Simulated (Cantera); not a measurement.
Source: NASA polynomial tables (part measured, part estimated), evaluated in Cantera. Values are per mole of reaction as written; species without (g) are pure solids or liquids, kept so even where they would boil at 1 bar.

Problem. Between 1048 and 1248 K, where is each reaction favourable under standard conditions?
- 3 ZrO2(g) ⇌ 3 Zr + 2 O3(g)

Solution. 
- 3 ZrO2(g) ⇌ 3 Zr + 2 O3(g): ΔG° is 1368 kJ at 1048 K and 1406 kJ at 1248 K; it stays positive (K < 1). ΔH° is 1180 kJ and ΔS° -181 J/K at 1248 K.
